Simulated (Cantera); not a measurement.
An adiabatic, constant-pressure homogeneous reactor starts with C₂H₄ : O₂ : N₂ = 1 : 2.73 : 10.3 (molar parts), at 1000 K and 500000 Pa.

Computed with Cantera and GRI-Mech 3.0 (53 species, 325 reactions). GRI-Mech 3.0 was tuned for natural gas; its chemistry of ethylene as a main component is partial and can be far from experiment.

One state of this run: T (K) = 2761; x C₂H₄ = <1e-12; x O₂ = 0.00811; x CO₂ = 0.0834; x C₂H₂ = <1e-12; x CH₂ = <1e-12; x H₂ = 0.0112; x H = 0.00340. x: mole fraction; the columns are a selection and need not sum to one.

Task: Which value of t (s) does it belong to?
(A) 0.214
(B) 2.80e-5
(C) 0.00749
(D) 0.0700

Result: A, 0.214
